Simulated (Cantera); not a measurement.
A closed system holds: 1 mol Si, 3.4 mol Br2, 0.11 mol H2, at 1002 °C and 1000 Pa.

These are equilibrium values from Cantera (NASA tables, ideal gas, pure condensed phases), not measurements of a reactor. The tables' values for SiBr3 are old estimates; treat these amounts as uncertain. Equilibrium is a limit: real reactors are often held back by kinetics, nucleation or transport.

| species | before | after |
|---|---|---|
| Br | 0.361 | 0.758 |
| SiBr2 | 3.85e-6 | 0.120 |
| SiBr4 | 0.326 | 0.0645 |
| Br2 | 0.241 | 0.00128 |
| SiBr3 | 0.000164 | 0.0129 |
| HBr | 0.0718 | 0.0433 |
| H2 | 1.61e-7 | 1.10e-5 |
Gas species are given as mole fractions.

Question: Name the change that produced these shifts.
A. H2 from 0.11 to 47 mol
B. temperature from 1002 °C to 402 °C
C. pressure from 1000 Pa to 1.20 Pa
D. temperature from 1002 °C to 327 °C

Answer: C, pressure from 1000 Pa to 1.20 Pa
